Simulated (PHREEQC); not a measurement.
PHREEQC input (ion-association model, wateq4f.dat):

```
SOLUTION 1
  temp 25
  units mol/kgw
  pH 7 charge
  N(5) 0.0016
  Cl 0.000156
  Ni 7.8e-05
  S(6) 0.086
  Mn(2) 0.086
END
```

Output (species under 1e-12 mol/kgw left out):

```
Initial solution 1.

-----------------------------Solution composition------------------------------

	Elements           Molality       Moles

	Cl                1.560e-04   1.560e-04
	Mn(2)             8.600e-02   8.600e-02
	N(5)              1.600e-03   1.600e-03
	Ni                7.800e-05   7.800e-05
	S(6)              8.600e-02   8.600e-02

----------------------------Description of solution----------------------------

                                       pH  =   3.288      Charge balance
                                       pe  =   4.000
                        Activity of water  =   0.998
                 Ionic strength (mol/kgw)  =   1.922e-01
                       Mass of water (kg)  =   1.000e+00
                 Total alkalinity (eq/kg)  =  -1.600e-03
                       Temperature (°C)  =  25.00
                  Electrical balance (eq)  =  -1.384e-11
 Percent error, 100*(Cat-|An|)/(Cat+|An|)  =  -0.00
                               Iterations  =  11
                                  Total H  = 1.110140e+02
                                  Total O  = 5.585502e+01

----------------------------Distribution of species----------------------------

                                               Log       Log       Log    mole V
   Species          Molality    Activity  Molality  Activity     Gamma  cm³/mol

   H+              6.440e-04   5.147e-04    -3.191    -3.288    -0.097      0.00
   OH-             2.733e-11   1.941e-11   -10.563   -10.712    -0.149     (0)
   H2O             5.551e+01   9.977e-01     1.744    -0.001     0.000     18.07
Cl            1.560e-04
   Cl-             1.468e-04   1.049e-04    -3.833    -3.979    -0.146     (0)
   MnCl+           9.189e-06   6.812e-06    -5.037    -5.167    -0.130     (0)
   NiCl+           4.733e-09   3.541e-09    -8.325    -8.451    -0.126     (0)
   MnCl2           2.986e-10   3.121e-10    -9.525    -9.506     0.019     (0)
   NiCl2           1.291e-12   1.349e-12   -11.889   -11.870     0.019     (0)
Mn(2)         8.600e-02
   Mn+2            4.810e-02   1.593e-02    -1.318    -1.798    -0.480     (0)
   MnSO4           3.790e-02   3.961e-02    -1.421    -1.402     0.019     (0)
   MnCl+           9.189e-06   6.812e-06    -5.037    -5.167    -0.130     (0)
   Mn(NO3)2        7.568e-08   7.910e-08    -7.121    -7.102     0.019     (0)
   MnOH+           1.071e-09   7.939e-10    -8.970    -9.100    -0.130     (0)
   MnCl2           2.986e-10   3.121e-10    -9.525    -9.506     0.019     (0)
N(5)          1.600e-03
   NO3-            1.600e-03   1.117e-03    -2.796    -2.952    -0.156     (0)
   Mn(NO3)2        7.568e-08   7.910e-08    -7.121    -7.102     0.019     (0)
Ni            7.800e-05
   Ni+2            4.288e-05   1.343e-05    -4.368    -4.872    -0.504     (0)
   NiSO4           3.503e-05   3.661e-05    -4.456    -4.436     0.019     (0)
   Ni(SO4)2-2      8.775e-08   2.749e-08    -7.057    -7.561    -0.504     (0)
   NiCl+           4.733e-09   3.541e-09    -8.325    -8.451    -0.126     (0)
   NiOH+           4.804e-12   3.594e-12   -11.318   -11.444    -0.126     (0)
   NiCl2           1.291e-12   1.349e-12   -11.889   -11.870     0.019     (0)
S(6)          8.600e-02
   SO4-2           4.711e-02   1.398e-02    -1.327    -1.855    -0.528     (0)
   MnSO4           3.790e-02   3.961e-02    -1.421    -1.402     0.019     (0)
   HSO4-           9.560e-04   6.995e-04    -3.020    -3.155    -0.136     (0)
   NiSO4           3.503e-05   3.661e-05    -4.456    -4.436     0.019     (0)
   Ni(SO4)2-2      8.775e-08   2.749e-08    -7.057    -7.561    -0.504     (0)

------------------------------Saturation indices-------------------------------

  Phase               SI** log IAP   log K(298 K,   1 atm)

  Birnessite      -24.25     19.35   43.60  MnO2
  Bunsenite       -10.75      1.70   12.45  NiO
  H2(g)           -14.58    -17.73   -3.15  H2
  H2O(g)           -1.51     -0.00    1.51  H2O
  Hausmannite     -32.12     28.91   61.03  Mn3O4
  Manganite       -13.27     12.07   25.34  MnOOH
  MnCl2:4H2O      -12.47     -9.76    2.71  MnCl2:4H2O
  MnSO4            -6.32     -3.65    2.67  MnSO4
  Morenosite       -4.37     -6.73   -2.36  NiSO4:7H2O
  Ni(OH)2          -9.10      1.70   10.80  Ni(OH)2
  Ni4(OH)6SO4     -33.62     -1.62   32.00  Ni4(OH)6SO4
  Nsutite         -23.21     19.35   42.56  MnO2
  O2(g)           -54.04    -56.93   -2.89  O2
  Pyrochroite     -10.42      4.78   15.20  Mn(OH)2
  Pyrolusite      -22.03     19.35   41.38  MnO2
  Retgersite       -4.69     -6.73   -2.04  NiSO4:6H2O

**For a gas, SI = log10(fugacity). Fugacity = pressure * phi / 1 atm.
  For ideal gases, phi = 1.
```

Precipitation was switched off in this run. Rows of some solids may be left out of the saturation table. The pe isn't typed and stays at its default of 4, so the indices of metals, sulfur and redox gases mean little.
